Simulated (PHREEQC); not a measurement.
**Reverse-osmosis reject: speciation**

Model water analysis in mg/kgw, 90 °C, pH 6.66: Na 3500; K 38.8; Ca 15.2; Mg 451; Cl 4730; S(6) as SO4 2330; Alkalinity as HCO3 18.3; Br 2.7; Ba 2.75.

Cl is adjusted to close the charge balance.
Valence states are taken as typed.

Computed with PHREEQC (Pitzer model, pitzer.dat).

Give the saturation index SI = log(IAP/K) of Mirabilite (Na2SO4:10H2O), Halite (NaCl), before anything precipitates. Which could form?

Mirabilite -4.68; Halite -3.58. All of them are undersaturated. (pH 6.66.)

At this temperature some constants are extrapolated from 25 °C, and those without enthalpy data are left unchanged.
